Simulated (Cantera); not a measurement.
Source: NASA polynomial tables (part measured, part estimated), evaluated in Cantera. Values are per mole of reaction as written; species without (g) are pure solids or liquids, kept so even where they would boil at 1 bar.

2 Al + O(g) = Al₂O(g), with ΔH° = -394.4 kJ and ΔS° = 34.6 J/K at 300 K.

Question: How far is the shortcut ΔG° ≈ ΔH°(300 K) − T·ΔS°(300 K) from the full temperature-dependent value at 2373, 2448, 2523, 2598, 2673, 2748, 2823, 2898 K?

Answer: 
```tsv
T (K)	shortcut (kJ)	full (kJ)	difference (kJ)	difference in log10 K	condensed phases
2373	-476.4	-385.2	-91.3	2.01	Al(l)
2448	-479.0	-382.7	-96.3	2.05	Al(l)
2523	-481.6	-380.2	-101.4	2.10	Al(l)
2598	-484.2	-377.7	-106.5	2.14	Al(l)
2673	-486.8	-375.1	-111.7	2.18	Al(l)
2748	-489.4	-372.5	-116.9	2.22	Al(l)
2823	-492.0	-369.8	-122.2	2.26	Al(l)
2898	-494.6	-367.0	-127.5	2.30	Al(l)
```
The shortcut ignores heat capacities and the phase changes listed.
